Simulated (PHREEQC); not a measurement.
3.4 g of hydrous ferric oxide (600 m²/g; 0.2 weak and 0.005 strong sites per Fe, Dzombak-Morel constants, diffuse double layer) in 1 kg of water with 0.005 mol/kgw of an inert sodium salt and 0.0066 mol NaF, at 25 °C; the pH is set by adding NaOH or the inert anion's acid. Oxygen is held at 0.21 atm. CO2 from the air is kept out. Precipitation was switched off in this run.

Base run: PHREEQC, ion-association model, wateq4f.dat. Each further column changes one thing. The table gives F sorbed (%).

| pH | base | background salt from 0.005 to 0.0005 mol/kgw | oxide from 3.4 to 17 g/kgw | 0.0046 mol/kgw CuSO4 added |
|---|---|---|---|---|
| 3 | 83.1 | 85.4 | 99.6 | 32.8 |
| 3.5 | 85.5 | 87.4 | 99.8 | 40.0 |
| 4 | 84.7 | 86.4 | 99.8 | 43.0 |
| 4.5 | 81.4 | 82.8 | 99.7 | 41.6 |
| 5 | 75.7 | 76.8 | 99.4 | 34.1 |
| 5.5 | 67.7 | 68.6 | 98.9 | 25.3 |
| 6.5 | 46.6 | 47.2 | 93.9 | 20.3 |
| 7 | 34.9 | 35.4 | 85.7 | 20.4 |
| 7.5 | 23.8 | 24.1 | 70.5 | 19.6 |
| 8 | 14.1 | 14.3 | 49.5 | 17.2 |
| 8.5 | 7.0 | 7.1 | 28.4 | 12.8 |
| 9 | 3.0 | 2.9 | 13.4 | 7.2 |

The oxide is taken as insoluble; below pH 4 it would dissolve. In at least one series the solution becomes supersaturated in solids that the run did not let form, among them Tenorite, Brochantite, Antlerite. The database's constant for dissolved Cu(OH)2 is higher than later reviews accept.
